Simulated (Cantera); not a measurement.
A freely propagating, adiabatic, planar premixed flame of 8.34 % C2H4, 19.3 % O2, 72.4 % N2, unburnt at 548 K and 7.70 bar; multicomponent transport, grid criteria slope 0.08 and curve 0.16, no radiation.

Detailed kinetics in Cantera: GRI-Mech 3.0 (53 species, 325 reactions). GRI-Mech 3.0 was tuned for natural gas; its chemistry of ethylene as a main component is partial and can be far from experiment. Burning velocities carry a grid error of a few per cent, more on coarse grids.

x: mole fraction of selected species; z is measured from the peak of heat release.

| z (mm) | T (K) | u (m/s) | x C2H4 | x O2 | x H2O | x CH3 | x CH4 | x CO2 |
|---|---|---|---|---|---|---|---|---|
| -0.105 | 548 | 1.61 | 0.0833 | 0.193 | 1.27e-5 | <1e-8 | 2.27e-7 | 6.27e-8 |
| -0.0700 | 549 | 1.62 | 0.0832 | 0.192 | 0.000115 | <1e-8 | 2.31e-6 | 9.68e-7 |
| -0.0525 | 551 | 1.63 | 0.0830 | 0.192 | 0.000432 | 4.08e-8 | 9.37e-6 | 5.18e-6 |
| -0.0350 | 574 | 1.70 | 0.0822 | 0.189 | 0.00278 | 3.34e-7 | 6.98e-5 | 6.70e-5 |
| -0.0175 | 843 | 2.55 | 0.0716 | 0.165 | 0.0239 | 4.22e-5 | 0.000776 | 0.00170 |
| -0.00875 | 1270 | 3.92 | 0.0479 | 0.124 | 0.0542 | 0.000554 | 0.00199 | 0.00649 |
| 0 | (withheld) | 5.42 | (withheld) | (withheld) | (withheld) | (withheld) | (withheld) | (withheld) |
| 0.00875 | 2023 | 6.45 | 0.00335 | 0.0418 | 0.109 | 0.00112 | 0.00133 | 0.0258 |
| 0.0175 | 2180 | 6.97 | 0.000296 | 0.0220 | 0.119 | 0.000470 | 0.000414 | 0.0366 |
| 0.0350 | 2282 | 7.25 | 6.96e-7 | 0.00780 | 0.124 | 2.35e-5 | 1.72e-5 | 0.0533 |
| 0.0700 | 2349 | 7.42 | <1e-8 | 0.00316 | 0.124 | 4.46e-8 | 3.02e-8 | 0.0653 |
| 0.140 | 2409 | 7.57 | <1e-8 | (withheld) | 0.126 | <1e-8 | <1e-8 | 0.0690 |
| 0.280 | 2454 | 7.69 | <1e-8 | 0.000734 | 0.129 | <1e-8 | <1e-8 | 0.0702 |

Question: Complete the blanks.

Answer: 
- 0, T (K): 1720
- 0, x C2H4: 0.0184
- 0, x O2: 0.0765
- 0, x H2O: 0.0869
- 0, x CH3: 0.00129
- 0, x CH4: 0.00242
- 0, x CO2: 0.0152
- 0.140, x O2: 0.00162
